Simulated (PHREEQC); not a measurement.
Model water analysis in mg/L, 25 °C, pH 6.75, pe 0.2: Na 5650; K 79.6; Ca 474; Mg 161; Cl 9980; S(6) as SO4 696; Alkalinity as HCO3 0.000307; Li 1.82; Ba 2.75.

Valence states are taken as typed.

Equilibrium calculation in PHREEQC: ion-association model, phreeqc.dat.

Precipitation was switched off in this run.

### Question
What activity of water, charge-balance error does the model give?

### Answer
activity of water 0.990; charge-balance error -1.9 %.

### Question
In which forms is C present?

### Answer
HCO3- 71 %, CO2 19 %, NaHCO3 4.8 %, CaHCO3+ 2.9 %, MgHCO3+ 1.7 % of the C.

The solution is supersaturated, for example in Barite, so a real one may precipitate; this is no full list. Complexes and solids missing from the database can't appear.
